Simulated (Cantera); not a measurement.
Source: NASA polynomial tables (part measured, part estimated), evaluated in Cantera. Values are per mole of reaction as written; species without (g) are pure solids or liquids, kept so even where they would boil at 1 bar. VN, VO: taken at fixed stoichiometry.

**Question.** Between 1373 and 2273 K, where is each reaction favourable under standard conditions?
- 2 N(g) + 2 VO ⇌ O2(g) + 2 VN
- 3 NO2(g) + 2 V ⇌ V2O3 + 3 NO(g)

**Answer.** 
- 2 N(g) + 2 VO ⇌ O2(g) + 2 VN: ΔG° is -349 kJ at 1373 K and -208 kJ at 2273 K; it stays negative (K > 1). ΔH° is -665 kJ and ΔS° -201 J/K at 2273 K.
- 3 NO2(g) + 2 V ⇌ V2O3 + 3 NO(g): ΔG° is -1011 kJ at 1373 K and -1008 kJ at 2273 K; it stays negative (K > 1). ΔH° is -1047 kJ and ΔS° -17 J/K at 2273 K.
